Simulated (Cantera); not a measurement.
Gas mixture: 36.5 % H2, 36.5 % CO, 26.9 % NH3, at 10.0 bar, frozen composition.

Cantera's kinetic-theory transport with the Lennard-Jones parameters of GRI-Mech 3.0, ideal gas; thermal conductivity in the mixture-averaged form. Polar gases are described roughly by these parameters. The composition is frozen, though it would react at the higher temperatures.

One state of this run: ρ (kg/m³) = 2.67; cp (J/kg/K) = 2259; μ (µPa s) = 28.6; λ (mW/m/K) = 127; Pr = 0.508; D (cm²/s) CH4 = 0.137; D (cm²/s) CO2 = 0.104; D (cm²/s) H2O = 0.151. D: mixture-averaged diffusion coefficient of that species in the mixture.

### Question
Which value of T (K) does it belong to?
(A) 500
(B) 600
(C) 400
(D) 700

### Answer
D, 700
